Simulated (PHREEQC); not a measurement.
Part of a PHREEQC output (ion-association model, wateq4f.dat) (species under 1e-09 mol/kgw left out):

```
Initial solution 1.

-----------------------------Solution composition------------------------------

	Elements           Molality       Moles

	Cl                4.320e-01   4.320e-01
	Cu(2)             2.160e-01   2.160e-01
	S(6)              8.800e-03   8.800e-03

----------------------------Description of solution----------------------------

                                       pH  =   1.982      Charge balance
                                       pe  =   4.000
                        Activity of water  =   0.991
                 Ionic strength (mol/kgw)  =   3.542e-01
                       Mass of water (kg)  =   1.000e+00
                 Total alkalinity (eq/kg)  =  -1.760e-02
                       Temperature (°C)  =  84.00
                  Electrical balance (eq)  =   5.765e-12
 Percent error, 100*(Cat-|An|)/(Cat+|An|)  =   0.00
                               Iterations  =   9
                                  Total H  = 1.110300e+02
                                  Total O  = 5.554142e+01

----------------------------Distribution of species----------------------------

                                               Log       Log       Log    mole V
   Species          Molality    Activity  Molality  Activity     Gamma  cm³/mol

   H+              1.381e-02   1.043e-02    -1.860    -1.982    -0.122      0.00
   H2O             5.551e+01   9.913e-01     1.744    -0.004     0.000     18.59
Cl            4.320e-01
   Cl-             2.740e-01   1.745e-01    -0.562    -0.758    -0.196     (0)
   CuCl+           1.327e-01   8.569e-02    -0.877    -1.067    -0.190     (0)
   CuCl2           1.261e-02   1.368e-02    -1.899    -1.864     0.035     (0)
   CuCl3-          3.140e-05   2.028e-05    -4.503    -4.693    -0.190     (0)
   CuCl4-2         2.676e-07   5.548e-08    -6.572    -7.256    -0.683     (0)
Cu(2)         2.160e-01
   CuCl+           1.327e-01   8.569e-02    -0.877    -1.067    -0.190     (0)
   Cu+2            6.834e-02   1.635e-02    -1.165    -1.786    -0.621     (0)
   CuCl2           1.261e-02   1.368e-02    -1.899    -1.864     0.035     (0)
   CuSO4           2.326e-03   2.524e-03    -2.633    -2.598     0.035     (0)
   CuCl3-          3.140e-05   2.028e-05    -4.503    -4.693    -0.190     (0)
   CuCl4-2         2.676e-07   5.548e-08    -6.572    -7.256    -0.683     (0)
   Cu2(OH)2+2      5.802e-08   1.406e-08    -7.236    -7.852    -0.615     (0)
   CuOH+           2.408e-08   1.555e-08    -7.618    -7.808    -0.190     (0)
S(6)          8.800e-03
   HSO4-           3.794e-03   2.507e-03    -2.421    -2.601    -0.180     (0)
   SO4-2           2.680e-03   5.378e-04    -2.572    -3.269    -0.698     (0)
   CuSO4           2.326e-03   2.524e-03    -2.633    -2.598     0.035     (0)

------------------------------Saturation indices-------------------------------

  Phase               SI** log IAP   log K(357 K,   1 atm)

  Antlerite        -9.01     -0.72    8.29  Cu3(OH)4SO4
  Atacamite        -3.47      1.60    5.08  Cu2(OH)3Cl
  Brochantite     -13.89      1.45   15.34  Cu4(OH)6SO4
  Chalcanthite     -2.61     -5.07   -2.47  CuSO4:5H2O
  Cu(OH)2          -4.62      2.17    6.79  Cu(OH)2
  CuOCuSO4        -10.10     -2.88    7.22  CuO:CuSO4
  CuSO4            -5.87     -5.06    0.81  CuSO4
  H2(g)           -11.96    -15.33   -3.36  H2
  H2O(g)           -0.24     -0.00    0.24  H2O
  Langite         -10.54      1.45   11.99  Cu4(OH)6SO4:H2O
  Melanothallite   -5.54     -3.30    2.24  CuCl2
  O2(g)           -42.73    -45.84   -3.11  O2
  Tenorite         -3.60      2.17    5.77  CuO

**For a gas, SI = log10(fugacity). Fugacity = pressure * phi / 1 atm.
  For ideal gases, phi = 1.
```

Task: What share of the S does its main species hold, and what mean charge does dissolved S carry?

Result: HSO4- holds 43 % of the S; over all its species the charge per S is -1.04.

Precipitation was switched off in this run. At this temperature some constants are extrapolated from 25 °C, and those without enthalpy data are left unchanged. Rows of some solids may be left out of the saturation table. The pe isn't typed and stays at its default of 4, so the indices of metals, sulfur and redox gases mean little. Solids whose constants lack an enthalpy keep their 25 °C log K in the table.
